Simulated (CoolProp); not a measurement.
The fluid at 297.77 K and 0.0315 MPa is compressed adiabatically to 0.0637 MPa with isentropic efficiency 0.75. The same conditions are run with several fluids, on thermodynamics alone (safety and materials aside).

Model: reference Helmholtz-energy equation of state of each fluid (R113: Marx 1992; carbonyl sulfide: Lemmon 2006; CH2F2 (R32): Tillner-Roth 1997; CHF3 (R23): Penoncello 2003; R1233zd(E): Akasaka 2022), in CoolProp.

```tsv
fluid	work (kJ/kg)	final temperature (K)	final density (kg/m³)
R113	12.4	?	4.64
carbonyl sulfide	41.4	356.0	?
CH2F2 (R32)	47.6	?	?
CHF3 (R23)	?	?	?
R1233zd(E)	18.1	321.1	3.17
```

Question: Some entries are withheld; supply them.

Answer: 
- R113, final temperature (K): 317.5
- carbonyl sulfide, final density (kg/m³): 1.30
- CH2F2 (R32), final temperature (K): 352.9
- CH2F2 (R32), final density (kg/m³): 1.13
- CHF3 (R23), work (kJ/kg): 35.0
- CHF3 (R23), final temperature (K): 343.9
- CHF3 (R23), final density (kg/m³): 1.56
